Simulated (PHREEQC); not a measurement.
PHREEQC input (ion-association model, phreeqc.dat):

```
SOLUTION 1
  temp 50
  units mmol/kgw
  pH 7 charge
  N(5) 1.98
  Ba 0.99
END
```

Output (species under 1e-08 mol/kgw left out):

```
Initial solution 1.

-----------------------------Solution composition------------------------------

	Elements           Molality       Moles

	Ba                9.900e-04   9.900e-04
	N(5)              1.980e-03   1.980e-03

----------------------------Description of solution----------------------------

                                       pH  =   6.630      Charge balance
                                       pe  =   4.000
    Specific Conductance (µS/cm,  50°C)  = 409
                        Density (g/cm³)  =   0.98824
                               Volume (L)  =   1.01217
                        Activity of water  =   1.000
                 Ionic strength (mol/kgw)  =   2.970e-03
                       Mass of water (kg)  =   1.000e+00
                 Total alkalinity (eq/kg)  =   1.713e-19
                       Temperature (°C)  =  50.00
                  Electrical balance (eq)  =   5.649e-16
 Percent error, 100*(Cat-|An|)/(Cat+|An|)  =   0.00
                               Iterations  =   4
                                  Total H  = 1.110124e+02
                                  Total O  = 5.551216e+01

----------------------------Distribution of species----------------------------

                                               Log       Log       Log    mole V
   Species          Molality    Activity  Molality  Activity     Gamma  cm³/mol

   H+              2.486e-07   2.346e-07    -6.605    -6.630    -0.025      0.00
   OH-             2.485e-07   2.333e-07    -6.605    -6.632    -0.027     -3.77
   H2O             5.551e+01   9.999e-01     1.744    -0.000     0.000     18.23
Ba            9.900e-04
   Ba+2            9.900e-04   7.717e-04    -3.004    -3.113    -0.108    -11.72
N(5)          1.980e-03
   NO3-            1.980e-03   1.858e-03    -2.703    -2.731    -0.028     31.19

------------------------------Saturation indices-------------------------------

  Phase               SI** log IAP   log K(323 K,   1 atm)

  H2(g)           -21.37    -24.51   -3.14  H2
  H2O(g)           -0.92     -0.00    0.92  H2O
  O2(g)           -32.89    -35.92   -3.03  O2

**For a gas, SI = log10(fugacity). Fugacity = pressure * phi / 1 atm.
  For ideal gases, phi = 1.
```

No solid was allowed to form. Constants without temperature data keep their 25 °C values here. Rows of some solids may be left out of the saturation table. The pe isn't typed and stays at its default of 4, so the indices of metals, sulfur and redox gases mean little. Solids whose constants lack an enthalpy keep their 25 °C log K in the table.
